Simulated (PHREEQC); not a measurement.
Solution (25 °C): 0.44 mol NaH2PO4, 0.013 mol HF and 1.8e-05 mol H4SiO4 per kg of water. Closed to the air; pH follows from the charge balance.

Equilibrium calculation in PHREEQC: ion-association model, wateq4f.dat.

Q: Give the saturation index SI = log(IAP/K) of Chalcedony (SiO2), SiO2(a) (SiO2), before anything precipitates. Which could form?

A: Chalcedony -4.45; SiO2(a) -5.29. All of them are undersaturated. (pH 3.57.)

H3PO4, which wateq4f.dat lacks, is added to it with the constant of phreeqc.dat. SiF6-2 is the database's only silicon fluoride.
